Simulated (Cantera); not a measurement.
What does this Cantera script print?

```python
import numpy as np
import cantera as ct

gas = ct.Solution("gri30.yaml")
gas.TPX = 325, 710000, {'C2H4': 1, 'O2': 3.61, 'N2': 13.6}
inlet = ct.Reservoir(gas, clone=True)
gas.equilibrate("HP")  # start burning
reactor = ct.IdealGasConstPressureReactor(gas, energy="on", clone=False)
exhaust = ct.Reservoir(gas, clone=True)
tau = [0.48, 0.18, 0.071, 0.027, 0.01, 0.0039, 0.0015, 0.00057, 0.00022, 8.4e-05, 3.2e-05][0]
for a, b in ((inlet, reactor), (reactor, exhaust)):
    ct.MassFlowController(a, b, mdot=lambda t: reactor.mass / tau)
net = ct.ReactorNet([reactor])
show = ['C2H4', 'O2', 'NO2', 'CH4', 'C2H6', 'CO']

rows = []
print(f"{'tau/s':>10s}{'T/K':>9s}" + "".join(f"{s:>11s}" for s in show))
for tau in [0.48, 0.18, 0.071, 0.027, 0.01, 0.0039, 0.0015, 0.00057, 0.00022, 8.4e-05, 3.2e-05]:
    net.initial_time = 0.0
    net.advance(30 * tau)
    before = gas.X
    net.advance(40 * tau)
    drift = np.max(np.abs(gas.X - before) / (gas.X + 1e-9))
    rows.append([gas.T, *gas[show].X, drift])
    print(f"{tau:10.3e}{gas.T:9.1f}" + "".join(f"{x:11.3e}" for x in gas[show].X))
```

Output:

```
     tau/s      T/K       C2H4         O2        NO2        CH4       C2H6         CO
 4.800e-01   2245.8  8.624e-08  3.166e-02  5.433e-06  3.131e-09  2.111e-14  1.893e-03
 1.800e-01   2247.2  2.260e-07  3.210e-02  4.401e-06  8.169e-09  5.740e-14  1.929e-03
 7.100e-02   2248.6  5.581e-07  3.265e-02  3.151e-06  1.998e-08  1.543e-13  2.005e-03
 2.700e-02   2248.7  1.406e-06  3.321e-02  1.986e-06  4.926e-08  4.725e-13  2.187e-03
 1.000e-02   2245.4  3.503e-06  3.374e-02  1.199e-06  1.171e-07  1.720e-12  2.631e-03
 3.900e-03   2236.4  7.809e-06  3.433e-02  7.968e-07  2.409e-07  6.539e-12  3.561e-03
 1.500e-03   2217.7  1.625e-05  3.527e-02  5.724e-07  4.514e-07  2.616e-11  5.388e-03
 5.700e-04   2184.8  3.213e-05  3.684e-02  4.028e-07  8.265e-07  1.058e-10  8.534e-03
 2.200e-04   2134.9  6.192e-05  3.924e-02  2.642e-07  1.641e-06  4.315e-10  1.321e-02
 8.400e-05   2062.8  1.251e-04  4.292e-02  1.661e-07  4.057e-06  2.043e-09  1.989e-02
 3.200e-05   1960.1  2.881e-04  4.895e-02  9.849e-08  1.398e-05  1.360e-08  2.969e-02
```

Detailed kinetics in Cantera: GRI-Mech 3.0 (53 species, 325 reactions). GRI-Mech 3.0 was tuned for natural gas; its chemistry of ethylene as a main component is partial and can be far from experiment.
